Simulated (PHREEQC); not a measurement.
0.044 g of hydrous ferric oxide (600 m²/g; 0.2 weak and 0.005 strong sites per Fe, Dzombak-Morel constants, diffuse double layer) in 1 kg of water with 0.05 mol/kgw of an inert sodium salt and 0.14 mmol/kgw BaCl2 and 0.22 mmol/kgw CdCl2, at 25 °C; the pH is set by adding NaOH or the inert anion's acid. Oxygen alone is held at its pressure in air (log pO2 = -0.68). CO2 from the air is kept out. Nothing may precipitate in this run.

Base run: PHREEQC, ion-association model, wateq4f.dat. Each further column changes one thing. The table gives Cd sorbed (%).

```json
[
 {"pH": "4", "base": "0.0", "no electrostatic term (-no_edl)": "0.0", "background salt from 0.05 to 0.005 mol/kgw": "0.0", "oxide from 0.044 to 0.22 g/kgw": "0.0", "0.00017 mol/kgw Na2SO4 added": "0.0"},
 {"pH": "4.38", "base": "0.0", "no electrostatic term (-no_edl)": "0.0", "background salt from 0.05 to 0.005 mol/kgw": "0.0", "oxide from 0.044 to 0.22 g/kgw": "0.0", "0.00017 mol/kgw Na2SO4 added": "0.0"},
 {"pH": "5.12", "base": "0.1", "no electrostatic term (-no_edl)": "0.2", "background salt from 0.05 to 0.005 mol/kgw": "0.1", "oxide from 0.044 to 0.22 g/kgw": "0.6", "0.00017 mol/kgw Na2SO4 added": "0.2"},
 {"pH": "5.5", "base": "0.4", "no electrostatic term (-no_edl)": "0.6", "background salt from 0.05 to 0.005 mol/kgw": "0.4", "oxide from 0.044 to 0.22 g/kgw": "2.0", "0.00017 mol/kgw Na2SO4 added": "0.6"},
 {"pH": "5.88", "base": "0.8", "no electrostatic term (-no_edl)": "1.1", "background salt from 0.05 to 0.005 mol/kgw": "0.8", "oxide from 0.044 to 0.22 g/kgw": "4.2", "0.00017 mol/kgw Na2SO4 added": "1.0"},
 {"pH": "6.62", "base": "1.9", "no electrostatic term (-no_edl)": "4.6", "background salt from 0.05 to 0.005 mol/kgw": "2.0", "oxide from 0.044 to 0.22 g/kgw": "9.4", "0.00017 mol/kgw Na2SO4 added": "2.1"},
 {"pH": "7", "base": "4.2", "no electrostatic term (-no_edl)": "12.8", "background salt from 0.05 to 0.005 mol/kgw": "4.5", "oxide from 0.044 to 0.22 g/kgw": "19.2", "0.00017 mol/kgw Na2SO4 added": "4.6"},
 {"pH": "7.38", "base": "9.0", "no electrostatic term (-no_edl)": "25.2", "background salt from 0.05 to 0.005 mol/kgw": "9.4", "oxide from 0.044 to 0.22 g/kgw": "37.9", "0.00017 mol/kgw Na2SO4 added": "9.4"},
 {"pH": "8.12", "base": "19.0", "no electrostatic term (-no_edl)": "40.5", "background salt from 0.05 to 0.005 mol/kgw": "18.8", "oxide from 0.044 to 0.22 g/kgw": "75.7", "0.00017 mol/kgw Na2SO4 added": "19.2"},
 {"pH": "8.5", "base": "22.1", "no electrostatic term (-no_edl)": "[?]", "background salt from 0.05 to 0.005 mol/kgw": "21.4", "oxide from 0.044 to 0.22 g/kgw": "88.0", "0.00017 mol/kgw Na2SO4 added": "[?]"},
 {"pH": "8.88", "base": "23.7", "no electrostatic term (-no_edl)": "[?]", "background salt from 0.05 to 0.005 mol/kgw": "22.7", "oxide from 0.044 to 0.22 g/kgw": "95.0", "0.00017 mol/kgw Na2SO4 added": "23.7"},
 {"pH": "9.62", "base": "24.7", "no electrostatic term (-no_edl)": "44.9", "background salt from 0.05 to 0.005 mol/kgw": "23.6", "oxide from 0.044 to 0.22 g/kgw": "99.3", "0.00017 mol/kgw Na2SO4 added": "24.7"},
 {"pH": "10", "base": "24.6", "no electrostatic term (-no_edl)": "[?]", "background salt from 0.05 to 0.005 mol/kgw": "23.6", "oxide from 0.044 to 0.22 g/kgw": "99.7", "0.00017 mol/kgw Na2SO4 added": "24.6"}
]
```

### Question
Fill in the missing entries.

### Answer

- 8.5, no electrostatic term (-no_edl): 43.2
- 8.5, 0.00017 mol/kgw Na2SO4 added: 22.2
- 8.88, no electrostatic term (-no_edl): 44.3
- 10, no electrostatic term (-no_edl): 44.6

In at least one series the solution becomes supersaturated in solids that the run did not let form, among them Cd(OH)2.
